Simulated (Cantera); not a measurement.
# Equilibrium for roasting and sulfation: FeS + SO3 + CO2

A closed system holds: 1 mol FeS, 1.1 mol SO3, 8.9 mol CO2.

These are equilibrium values from Cantera (NASA tables, ideal gas, pure condensed phases), not measurements of a reactor. Candidate condensed phases: C, Fe, Fe(CO)5, FeO, FeS, FeSO4, FeS2, Fe2O3, Fe2(SO4)3, Fe3O4, S; 25 gas species. Metal and sulfide melt together well below either melting point, which pure phases cannot show. Mutual solubility and eutectic melting of coexisting phases are not modelled. The tables' stoichiometric FeO is somewhat more stable than real wüstite, so its field is too wide. FeO, FeS: taken at fixed stoichiometry. Rates play no part.

Stable condensed phases:

```
T in K \ P in Pa
            1000    3500   13000   45000  160000  560000 2000000
   1675        A       A       A       A       A       A       A
   1600        A       A       A       A       A       A       B
   1525        A       A       A       A       A       B       B
   1450        A       A       A       A       B       B       C
   1375        A       A       A       B       C       C       C
   1300        A       A       B       C       C       C       C
   1225        A       C       C       C       C       C       C
   1150        C       C       C       C       C       C       C
   1075        C       C       C       C       C       C       C
   1000        C       C       C       C       C       C       C
    925        C       C       C       C       C       C       D
```

A: FeO; B: FeO + FeS; C: FeS + Fe3O4; D: FeS2 + Fe3O4.
